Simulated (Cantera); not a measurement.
A perfectly stirred reactor is fed with C2H6 : O2 : N2 = 0.008 : 0.11 : 1 (molar parts), equivalence ratio 0.25, at 1600000 Pa; it is held at 975 K, and followed from long to short residence time.

Computed with Cantera and GRI-Mech 3.0 (53 species, 325 reactions). The pressure lies above the range GRI-Mech 3.0 was tuned for (to about 10 atm). The temperature is held fixed by assumption; the heat of reaction is taken as removed at once.

### Question
Predict: x(C2H6) at τ = 24.0 s; x(O2) at τ = 24.0 s; x(C2H6) at τ = 0.190 s; x(O2) at τ = 0.190 s; x(H) at τ = 0.190 s.

### Answer
```json
{
 "x(C2H6) at τ = 24.0 s": "9.79e-6",
 "x(O2) at τ = 24.0 s": "0.0734",
 "x(C2H6) at τ = 0.190 s": "0.000183",
 "x(O2) at τ = 0.190 s": "0.0777",
 "x(H) at τ = 0.190 s": "2.51e-9"
}
```
